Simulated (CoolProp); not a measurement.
A single-stage vapour-compression cycle with the fluid: evaporating at 196.15 K (dew point), condensing at 260.15 K (bubble point), superheat 0 K, subcooling 8 K, compressor efficiency 0.9, no pressure losses. The same conditions are run with several fluids, on thermodynamics alone (safety and materials aside).

Values from CoolProp's reference Helmholtz-energy equation of state of each fluid (propane: Lemmon 2009; R22: Kamei 1995; carbonyl sulfide: Lemmon 2006; CHF3 (R23): Penoncello 2003; ethane: Bücker 2006; ethylene: Smukala 2000).

### Question
Rank propane, R22, carbonyl sulfide, CHF3 (R23), ethane, ethylene by cooling COP, highest first.

### Answer
propane (2.26), R22 (2.21), carbonyl sulfide (2.17), ethane (2.07), CHF3 (R23) (2.03), ethylene (1.89)

| fluid | pressure ratio | discharge temperature (K) | refrigerating effect (kJ/kg) | volumetric capacity (kJ/m³) |
|---|---|---|---|---|
| propane | 19.7 | 302.8 | 335 | 145 |
| R22 | 24.8 | 343.4 | 194 | 133 |
| carbonyl sulfide | 18.0 | 377.0 | 260 | 232 |
| CHF3 (R23) | 12.9 | 325.9 | 160 | 972 |
| ethane | 9.45 | 310.2 | 322 | 1140 |
| ethylene | 7.78 | 323.4 | 283 | 2070 |
